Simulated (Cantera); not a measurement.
Dilute partial oxidation

An isothermal, constant-pressure homogeneous reactor starts with C2H6 : O2 : N2 = 0.0025 : 0.002 : 1 (molar parts), equivalence ratio 4.4, at 1525 K and 3750 Torr.

Detailed kinetics in Cantera: GRI-Mech 3.0 (53 species, 325 reactions).

```json
[
 {"t (s)": "0.000300", "x C2H6": "0.000145", "x O2": "0.00147", "x H2O": "0.000517", "x NO": "5.78e-8", "x CO2": "2.63e-5", "x H": "2.36e-5"},
 {"t (s)": "0.000884", "x C2H6": "1.15e-5", "x O2": "0.000777", "x H2O": "0.00112", "x NO": "1.79e-7", "x CO2": "7.65e-5", "x H": "1.40e-5"},
 {"t (s)": "0.00260", "x C2H6": "5.24e-6", "x O2": "0.000369", "x H2O": "0.00151", "x NO": "1.83e-7", "x CO2": "0.000110", "x H": "6.39e-6"},
 {"t (s)": "0.00766", "x C2H6": "2.10e-6", "x O2": "0.000156", "x H2O": "0.00171", "x NO": "1.48e-7", "x CO2": "0.000131", "x H": "2.93e-6"},
 {"t (s)": "0.0226", "x C2H6": "6.94e-7", "x O2": "5.56e-5", "x H2O": "0.00181", "x NO": "1.17e-7", "x CO2": "0.000145", "x H": "1.37e-6"},
 {"t (s)": "0.0665", "x C2H6": "2.63e-7", "x O2": "1.36e-5", "x H2O": "0.00184", "x NO": "9.55e-8", "x CO2": "0.000158", "x H": "7.76e-7"},
 {"t (s)": "0.196", "x C2H6": "1.67e-7", "x O2": "8.50e-7", "x H2O": "0.00183", "x NO": "7.54e-8", "x CO2": "0.000177", "x H": "6.34e-7"},
 {"t (s)": "0.576", "x C2H6": "1.28e-7", "x O2": "4.16e-10", "x H2O": "0.00177", "x NO": "4.49e-8", "x CO2": "0.000216", "x H": "6.39e-7"},
 {"t (s)": "1.70", "x C2H6": "7.88e-8", "x O2": "<1e-12", "x H2O": "0.00167", "x NO": "1.57e-8", "x CO2": "0.000262", "x H": "6.67e-7"},
 {"t (s)": "5.00", "x C2H6": "4.17e-8", "x O2": "<1e-12", "x H2O": "0.00152", "x NO": "9.59e-9", "x CO2": "0.000262", "x H": "7.03e-7"}
]
```
x: mole fraction; the columns are a selection and need not sum to one.

Equilibrium at this temperature and pressure: C2H6 7.14e-12, O2 <1e-12, H2O 2.88e-8, NO <1e-12, CO2 6.13e-9, H 8.86e-7 (gas phase only).
